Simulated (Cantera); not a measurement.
A perfectly stirred reactor is fed with C2H6 : O2 : N2 = 0.008 : 0.052 : 1 (molar parts), equivalence ratio 0.54, at 12000 Torr; it is held at 1350 K, and followed from long to short residence time.

Detailed kinetics in Cantera: GRI-Mech 3.0 (53 species, 325 reactions). The pressure lies above the range GRI-Mech 3.0 was tuned for (to about 10 atm). The temperature is held fixed by assumption; the heat of reaction is taken as removed at once.

x: mole fraction; the columns are a selection and need not sum to one.

| τ (s) | x C2H6 | x O2 | x NO | x HCN | x H |
|---|---|---|---|---|---|
| 24 | 5.54e-8 | 0.0226 | ___ | 1.12e-11 | 6.47e-10 |
| 8.9 | 1.31e-7 | 0.0226 | ___ | 2.00e-11 | 1.57e-9 |
| 3.4 | 3.07e-7 | 0.0226 | 1.15e-7 | 3.98e-11 | 3.85e-9 |
| 1.3 | 7.29e-7 | 0.0226 | 1.17e-7 | 8.89e-11 | 9.56e-9 |
| 0.49 | 1.74e-6 | 0.0227 | ___ | 2.08e-10 | 2.41e-8 |
| 0.19 | 3.89e-6 | 0.0228 | 1.55e-7 | 4.27e-10 | 5.85e-8 |
| 0.070 | 8.55e-6 | 0.0230 | 1.61e-7 | 7.12e-10 | 1.46e-7 |
| 0.027 | 1.72e-5 | 0.0234 | ___ | 8.74e-10 | 3.41e-7 |
| 0.010 | 3.46e-5 | 0.0242 | ___ | 8.44e-10 | 7.97e-7 |
| 0.0038 | 6.80e-5 | 0.0254 | ___ | 7.55e-10 | 1.73e-6 |

**Question.** Complete the blanks.

**Answer.** 
- 24, x NO: 1.67e-7
- 8.9, x NO: 1.30e-7
- 0.49, x NO: 1.34e-7
- 0.027, x NO: 1.34e-7
- 0.010, x NO: 8.58e-8
- 0.0038, x NO: 4.53e-8
